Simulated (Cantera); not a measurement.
An adiabatic, constant-pressure homogeneous reactor starts with C₂H₄ : O₂ : N₂ = 1 : 1.67 : 6.27 (molar parts), at 1675 K and 1.09 atm. Integrator tolerance rtol = 1e-08.

Detailed kinetics in Cantera: GRI-Mech 3.0 (53 species, 325 reactions). GRI-Mech 3.0 was tuned for natural gas; its chemistry of ethylene as a main component is partial and can be far from experiment.

Task: What does this change do: pressure from 1.09 atm to 0.987 atm?

Result: 
```tsv
quantity	before	after
time of steepest temperature rise	15.7 µs	17.2 µs
temperature at 2.00 s	2889 K	2882 K
equilibrium temperature	2889 K	2882 K
x(C₂H₄) at 2.00 s	<1e-12 (gas-phase equilibrium <1e-12)	<1e-12 (gas-phase equilibrium <1e-12)
x(O₂) at 2.00 s	0.000934 (gas-phase equilibrium 0.000934)	0.000970 (gas-phase equilibrium 0.000970)
x(CH₄) at 2.00 s	1.05e-12 (gas-phase equilibrium 1.22e-12)	<1e-12 (gas-phase equilibrium 1.03e-12)
x(OH) at 2.00 s	0.00974 (gas-phase equilibrium 0.00974)	0.00988 (gas-phase equilibrium 0.00988)
x(N₂O) at 2.00 s	1.24e-7 (gas-phase equilibrium 1.24e-7)	1.19e-7 (gas-phase equilibrium 1.19e-7)
```
